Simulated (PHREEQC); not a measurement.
PHREEQC input (ion-association model, wateq4f.dat):

```
SOLUTION 1
  temp 70
  units mol/kgw
  pH 7 charge
  S(6) 0.32
  Zn 0.32
  Na 0.006
END
```

Output (species under 1e-08 mol/kgw left out):

```
Initial solution 1.

-----------------------------Solution composition------------------------------

	Elements           Molality       Moles

	Na                6.000e-03   6.000e-03
	S(6)              3.200e-01   3.200e-01
	Zn                3.200e-01   3.200e-01

----------------------------Description of solution----------------------------

                                       pH  =   6.839      Charge balance
                                       pe  =   4.000
                        Activity of water  =   0.993
                 Ionic strength (mol/kgw)  =   5.599e-01
                       Mass of water (kg)  =   1.000e+00
                 Total alkalinity (eq/kg)  =   6.000e-03
                       Temperature (°C)  =  70.00
                  Electrical balance (eq)  =   1.587e-13
 Percent error, 100*(Cat-|An|)/(Cat+|An|)  =   0.00
                               Iterations  =  10
                                  Total H  = 1.110184e+02
                                  Total O  = 5.679222e+01

----------------------------Distribution of species----------------------------

                                               Log       Log       Log    mole V
   Species          Molality    Activity  Molality  Activity     Gamma  cm³/mol

   OH-             1.760e-06   1.055e-06    -5.755    -5.977    -0.222     (0)
   H+              1.947e-07   1.450e-07    -6.711    -6.839    -0.128      0.00
   H2O             5.551e+01   9.929e-01     1.744    -0.003     0.000     18.43
Na            6.000e-03
   Na+             5.443e-03   3.713e-03    -2.264    -2.430    -0.166     (0)
   NaSO4-          5.569e-04   3.705e-04    -3.254    -3.431    -0.177     (0)
S(6)          3.200e-01
   ZnSO4           1.269e-01   1.443e-01    -0.897    -0.841     0.056     (0)
   SO4-2           8.985e-02   1.554e-02    -1.046    -1.809    -0.762     (0)
   Zn(SO4)2-2      5.135e-02   1.349e-02    -1.289    -1.870    -0.580     (0)
   NaSO4-          5.569e-04   3.705e-04    -3.254    -3.431    -0.177     (0)
   HSO4-           1.063e-06   6.774e-07    -5.973    -6.169    -0.196     (0)
Zn            3.200e-01
   Zn+2            1.358e-01   2.933e-02    -0.867    -1.533    -0.666     (0)
   ZnSO4           1.269e-01   1.443e-01    -0.897    -0.841     0.056     (0)
   Zn(SO4)2-2      5.135e-02   1.349e-02    -1.289    -1.870    -0.580     (0)
   ZnOH+           5.969e-03   4.274e-03    -2.224    -2.369    -0.145     (0)
   Zn(OH)2         1.521e-05   1.731e-05    -4.818    -4.762     0.056     (0)

------------------------------Saturation indices-------------------------------

  Phase               SI** log IAP   log K(343 K,   1 atm)

  Bianchite        -1.58     -3.36   -1.78  ZnSO4:6H2O
  Goslarite        -1.72     -3.36   -1.64  ZnSO4:7H2O
  H2(g)           -21.68    -25.00   -3.32  H2
  H2O(g)           -0.50     -0.00    0.50  H2O
  Mirabilite       -7.41     -6.70    0.71  Na2SO4:10H2O
  O2(g)           -26.69    -29.78   -3.09  O2
  Thenardite       -6.44     -6.67   -0.23  Na2SO4
  Zincite(c)        3.10     12.14    9.04  ZnO
  Zincosite        -4.51     -3.34    1.16  ZnSO4
  Zn(OH)2-a        -0.31     12.14   12.45  Zn(OH)2
  Zn(OH)2-b         0.39     12.14   11.75  Zn(OH)2
  Zn(OH)2-c        -0.06     12.14   12.20  Zn(OH)2
  Zn(OH)2-e         0.64     12.14   11.50  Zn(OH)2
  Zn(OH)2-g         0.43     12.14   11.71  Zn(OH)2
  Zn2(OH)2SO4       1.30      8.80    7.50  Zn2(OH)2SO4
  Zn3O(SO4)2       -7.60      5.46   13.06  ZnO:2ZnSO4
  Zn4(OH)6SO4       4.67     33.07   28.40  Zn4(OH)6SO4
  ZnMetal         -31.75     -9.53   22.22  Zn
  ZnO(a)            0.83     12.14   11.31  ZnO
  ZnSO4:H2O        -1.75     -3.34   -1.59  ZnSO4:H2O

**For a gas, SI = log10(fugacity). Fugacity = pressure * phi / 1 atm.
  For ideal gases, phi = 1.
```

This is a speciation only: nothing precipitates in the calculation. Saturation is exceeded, for instance for Zincite(c) (slow to form); the values hold only as long as no solid forms. At this temperature some constants are extrapolated from 25 °C, and those without enthalpy data are left unchanged. Rows of some solids may be left out of the saturation table. The pe isn't typed and stays at its default of 4, so the indices of metals, sulfur and redox gases mean little. Solids whose constants lack an enthalpy keep their 25 °C log K in the table.
